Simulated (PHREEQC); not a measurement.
Part of a PHREEQC output (Pitzer model, pitzer.dat) (species under 1e-09 mol/kgw left out):

```
Initial solution 1.

-----------------------------Solution composition------------------------------

	Elements           Molality       Moles

	C(4)              5.900e-05   5.900e-05
	Na                8.900e-03   8.900e-03

----------------------------Description of solution----------------------------

                                       pH  =  10.799      Charge balance
                                       pe  =   4.000
    Specific Conductance (µS/cm,  65°C)  = 4188
                        Density (g/cm³)  =   0.98093
                               Volume (L)  =   1.01981
                        Activity of water  =   1.000
                 Ionic strength (mol/kgw)  =   8.951e-03
                       Mass of water (kg)  =   1.000e+00
                 Total alkalinity (eq/kg)  =   8.900e-03
                       Total CO2 (mol/kg)  =   5.900e-05
                       Temperature (°C)  =  65.00
                  Electrical balance (eq)  =  -4.306e-12
 Percent error, 100*(Cat-|An|)/(Cat+|An|)  =  -0.00
                               Iterations  =  12
                         Gamma iterations  =   3
                      Osmotic coefficient  =   0.96664
                         Density of water  =   0.98054
                                  Total H  = 1.110212e+02
                                  Total O  = 5.551518e+01

----------------------------Distribution of species----------------------------

                                                    MacInnes  MacInnes
                                MacInnes       Log       Log       Log    mole V
   Species          Molality    Activity  Molality  Activity     Gamma  cm³/mol

   OH-             8.790e-03   7.904e-03    -2.056    -2.102    -0.046     -3.99
   H2O             5.551e+01   9.997e-01     1.744    -0.000     0.000     18.37
C(4)          5.900e-05
   CO3-2           5.126e-05   3.293e-05    -4.290    -4.482    -0.192     -3.21
   HCO3-           7.741e-06   7.302e-06    -5.111    -5.137    -0.025     25.93
Na            8.900e-03
   Na+             8.900e-03   8.008e-03    -2.051    -2.096    -0.046     -0.08

------------------------------Saturation indices-------------------------------

  Phase               SI** log IAP   log K(338 K,   1 atm)

  CO2(g)           -7.83     -9.65   -1.82  CO2
  H2O(g)           -0.61     -0.00    0.61  H2O
  Nahcolite        -6.64    -17.38  -10.74  NaHCO3
  Natron           -7.85     -8.68   -0.82  Na2CO3:10H2O
  Trona           -14.67    -26.05  -11.38  Na3H(CO3)2:2H2O

**For a gas, SI = log10(fugacity). Fugacity = pressure * phi / 1 atm.
  For ideal gases, phi = 1.
```

Task: What share of the C does its main species hold, and what mean charge does dissolved C carry?

Result: CO3-2 holds 87 % of the C; over all its species the charge per C is -1.87.

No solid was allowed to form. Constants without temperature data keep their 25 °C values here. Rows of some solids may be left out of the saturation table. The pe isn't typed and stays at its default of 4, so the indices of metals, sulfur and redox gases mean little. Solids whose constants lack an enthalpy keep their 25 °C log K in the table.
